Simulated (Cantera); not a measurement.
Dilute partial oxidation

An isothermal, constant-pressure homogeneous reactor starts with C₂H₄ : O₂ : N₂ = 0.0028 : 0.0021 : 1 (molar parts), at 1498 K and 150000 Pa.

Detailed kinetics in Cantera: GRI-Mech 3.0 (53 species, 325 reactions). GRI-Mech 3.0 was tuned for natural gas; its chemistry of ethylene as a main component is partial and can be far from experiment. GRI-Mech 3.0 stops at C3 and has no aromatics, soot or wall deposition, so with more carbon than oxygen in the feed, carbon stays in small species such as C2H2 where larger ones or solid carbon would form.

```
t (s)       x C₂H₄      x O₂   x CH₂O     x CO₂     x NO₂     x HO₂     x OH
--------  --------  --------  -------  --------  --------  --------  -------
6.00e-5    0.00278   0.00209  1.06e-9  4.14e-12    <1e-12  6.62e-10  1.28e-9
0.000170   0.00278   0.00209  2.67e-8  2.81e-10    <1e-12   1.63e-8  2.14e-8
0.000482   0.00218   0.00191  1.21e-5   5.87e-6  1.37e-11   1.44e-6  1.21e-5
0.00136   0.000158  0.000474  2.36e-6  0.000135  9.61e-11   1.60e-7  2.61e-6
0.00387    3.39e-5  0.000195  6.22e-7  0.000171  8.45e-11   4.71e-8  4.43e-7
0.0110     1.28e-5   9.27e-5  2.25e-7  0.000188  5.75e-11   1.70e-8  1.42e-7
0.0310     5.49e-6   3.94e-5  8.26e-8  0.000201  3.00e-11   5.16e-9  5.57e-8
0.0879     2.70e-6   1.37e-5  2.88e-8  0.000214  1.18e-11   1.18e-9  2.43e-8
0.249      1.90e-6   3.05e-6  1.03e-8  0.000230  2.70e-12  1.83e-10  1.36e-8
0.706      1.77e-6   1.49e-7  5.83e-9  0.000256    <1e-12  7.93e-12  1.10e-8
2.00       1.79e-6  4.29e-11  5.32e-9  0.000306    <1e-12    <1e-12  1.02e-8
```
x: mole fraction; the columns are a selection and need not sum to one.

Equilibrium at this temperature and pressure: C₂H₄ 1.63e-8, O₂ <1e-12, CH₂O 1.33e-11, CO₂ 1.28e-9, NO₂ <1e-12, HO₂ <1e-12, OH <1e-12 (gas phase only).
